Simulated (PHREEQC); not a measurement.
Solution (25 °C): 0.036 mol/kgw KH2PO4, 0.00014 mol/kgw Na2CO3 and 0.0042 mol/kgw KCl. Closed to the air; pH follows from the charge balance.

Equilibrium calculation in PHREEQC: ion-association model, phreeqc.dat.

Task: The ionic strength comes out as 0.0408 mol/kgw. What activity coefficients do K+, H2PO4-, H+, HCO3-, HPO4-2 get?

Result: K+ 0.83, H2PO4- 0.84, H+ 0.86, HCO3- 0.84, HPO4-2 0.49.

This is a speciation only: nothing precipitates in the calculation. Species that the database lacks are ignored.
